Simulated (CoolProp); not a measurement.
A simple Rankine cycle with isopentane: condensing at 295.15 K, boiler at 2.63 MPa, turbine inlet 499 K, turbine efficiency 0.85, pump efficiency 0.6, no recuperator. Each further row changes one setting.

Computed with CoolProp (reference Helmholtz-energy equation of state, Lemmon 2006). It is a short technical equation, of lower accuracy than the large ones.

```csv
case,thermal efficiency (%),net work (kJ/kg),heat in (kJ/kg),turbine exit temperature (K),volume ratio over the turbine
as stated,18.5,134,725,420.0,34.8
condensing temperature 287.15 K,19.6,146,742,414.4,46.4
boiler pressure 1.84 MPa,17.0,127,744,431.8,22.7
turbine efficiency 0.75,16.2,117,725,427.4,35.4
```
